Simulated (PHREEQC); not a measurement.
PHREEQC input (ion-association model, wateq4f.dat):

```
SOLUTION 1
  temp 25
  units mol/kgw
  pH 7 charge
  F 0.33437
  N(-3) 0.03837
  Si 0.019
END
```

Output (species under 1e-12 mol/kgw left out):

```
Initial solution 1.

-----------------------------Solution composition------------------------------

	Elements           Molality       Moles

	F                 3.344e-01   3.344e-01
	N(-3)             3.837e-02   3.837e-02
	Si                1.900e-02   1.900e-02

----------------------------Description of solution----------------------------

                                       pH  =   1.947      Charge balance
                                       pe  =   4.000
                        Activity of water  =   0.996
                 Ionic strength (mol/kgw)  =   7.081e-02
                       Mass of water (kg)  =   1.000e+00
                 Total alkalinity (eq/kg)  =  -2.960e-01
                       Temperature (°C)  =  25.00
                  Electrical balance (eq)  =  -9.703e-12
 Percent error, 100*(Cat-|An|)/(Cat+|An|)  =  -0.00
                               Iterations  =  11
                                  Total H  = 1.113859e+02
                                  Total O  = 5.550622e+01

----------------------------Distribution of species----------------------------

                                               Log       Log       Log    mole V
   Species          Molality    Activity  Molality  Activity     Gamma  cm³/mol

   H+              1.344e-02   1.129e-02    -1.871    -1.947    -0.076      0.00
   OH-             1.122e-12   8.832e-13   -11.950   -12.054    -0.104     (0)
   H2O             5.551e+01   9.958e-01     1.744    -0.002     0.000     18.07
F             3.344e-01
   HF              1.225e-01   1.246e-01    -0.912    -0.905     0.007     (0)
   H2F2            3.977e-02   4.043e-02    -1.400    -1.393     0.007     (0)
   SiF6-2          1.900e-02   7.961e-03    -1.721    -2.099    -0.378     (0)
   F-              9.347e-03   7.358e-03    -2.029    -2.133    -0.104     (0)
   HF2-            4.467e-03   3.516e-03    -2.350    -2.454    -0.104     (0)
N(-3)         3.837e-02
   NH4+            3.837e-02   3.073e-02    -1.416    -1.512    -0.096     (0)
   NH3             1.552e-09   1.552e-09    -8.809    -8.809     0.000     (0)
Si            1.900e-02
   SiF6-2          1.900e-02   7.961e-03    -1.721    -2.099    -0.378     (0)
   H4SiO4          1.976e-12   2.008e-12   -11.704   -11.697     0.007     (0)

------------------------------Saturation indices-------------------------------

  Phase               SI** log IAP   log K(298 K,   1 atm)

  Chalcedony       -8.14    -11.69   -3.55  SiO2
  Cristobalite     -8.11    -11.69   -3.59  SiO2
  H2(g)           -11.89    -15.04   -3.15  H2
  H2O(g)           -1.51     -0.00    1.51  H2O
  NH3(g)          -10.58     -8.81    1.77  NH3
  O2(g)           -59.40    -62.29   -2.89  O2
  Quartz           -7.71    -11.69   -3.98  SiO2
  Silicagel        -8.68    -11.69   -3.02  SiO2
  SiO2(a)          -8.98    -11.69   -2.71  SiO2

**For a gas, SI = log10(fugacity). Fugacity = pressure * phi / 1 atm.
  For ideal gases, phi = 1.
```

No solid was allowed to form. wateq4f.dat counts part of the HF as a dimer, H2F2, which phreeqc.dat doesn't know; its constant is uncertain. SiF6-2 is the database's only silicon fluoride. Rows of some solids may be left out of the saturation table. The pe isn't typed and stays at its default of 4, so the indices of metals, sulfur and redox gases mean little.
